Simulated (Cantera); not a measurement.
A Cantera script and what it prints.

```python
import numpy as np
import cantera as ct

gas_names = """
    CL CL2 H HCL H2 N NH NH2 NH3 N2 N2H2 N2H4 Ti TiCL TiCL2 TiCL3 TiCL4
""".split()
cond_names = """
    NH4CL(a) NH4CL(b) Ti(a) Ti(b) Ti(L) TiCL2(s) TiCL3(s) TiCL4(L) TiN(s) TiN(L)
""".split()


# ... load() reads the species with a 1 bar reference pressure and builds the phases ...
atoms = {
    'TiCl4': {'Ti': 1, 'CL': 4},
    'N2': {'N': 2},
    'H2': {'H': 2},
}
top_T = {'TiCL2(s)': 1300, 'TiCL3(s)': 1000}  # K; cautious upper limits of use, not melting points


# ... equilibrate(T, P, feed) seeds the gas with the atoms and calls Mixture.equilibrate('TP', solver="vcs", rtol=1e-11, max_steps=5000) ...
results = []
feed = {'TiCl4': 1, 'N2': 19, 'H2': 5.3}  # mol
T = 1825  # K
P = 660  # Pa
mix = equilibrate(T, P, feed)
results.append((T, P, feed, dict(zip(mix.species_names, mix.species_moles))))
print(gas.report(threshold=1e-06))
for i in range(1, mix.n_phases):
    print(f"{mix.phase(i).name:16s} {mix.phase_moles(i):12.5e} mol")
```

Output:

```
       temperature   1825 K
          pressure   660 Pa
           density   0.0011466 kg/m^3
  mean mol. weight   26.361 kg/kmol
   phase of matter   gas

                          1 kg             1 kmol
                     ---------------   ---------------
          enthalpy        1.3188e+06        3.4766e+07  J
   internal energy        7.4322e+05        1.9592e+07  J
           entropy             10970        2.8917e+05  J/K
    Gibbs function       -1.8701e+07       -4.9296e+08  J
 heat capacity c_p            1348.8             35557  J/K
 heat capacity c_v            1033.4             27242  J/K

                      mass frac. Y      mole frac. X     chem. pot. / RT
                     ---------------   ---------------   ---------------
                CL         0.0020137         0.0014974           -26.026
                 H         7.669e-05         0.0020056           -13.101
               HCL           0.18532             0.134           -39.127
                H2          0.010468           0.13688           -26.202
                N2            0.7637           0.71863           -31.987
              TiCL        2.3952e-05        7.5783e-06           -41.479
             TiCL2         0.0085403         0.0018955           -67.505
             TiCL3           0.02929         0.0050067           -93.531
             TiCL4        0.00055945        7.7756e-05           -119.56
     [   +8 minor]        3.7571e-07        1.5622e-07

Ti(b)             0.00000e+00 mol
TiCL4(L)          0.00000e+00 mol
TiN(s)            8.19238e-01 mol
```

These are equilibrium values from Cantera (NASA tables, ideal gas, pure condensed phases), not measurements of a reactor. The tables' values for TiCl2 are old estimates; treat these amounts as uncertain. TiN: taken at fixed stoichiometry.
